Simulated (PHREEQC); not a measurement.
0.1 mol of Chalcedony (SiO2) is brought to equilibrium with 1 kg of water holding 0.19 mol/kgw MgCl2, at several temperatures. Oxygen is held at 0.21 atm. CO2 from the air is kept out. The run lets Chalcedony precipitate or redissolve, and no other solid.

Equilibrium calculation in PHREEQC: ion-association model, wateq4f.dat.

**Question.** Predict pH, dissolved Si (mol/kgw), H4SiO4 (mol/kgw) at T (°C) = 58, 66, 74.

**Answer.** 
```json
[
 {"T (°C)": "58", "pH": "5.75", "dissolved Si (mol/kgw)": "0.000535", "H4SiO4 (mol/kgw)": "0.000535"},
 {"T (°C)": "66", "pH": "5.63", "dissolved Si (mol/kgw)": "0.000634", "H4SiO4 (mol/kgw)": "0.000633"},
 {"T (°C)": "74", "pH": "5.52", "dissolved Si (mol/kgw)": "0.000745", "H4SiO4 (mol/kgw)": "0.000744"}
]
```

At this temperature some constants are extrapolated from 25 °C, and those without enthalpy data are left unchanged.
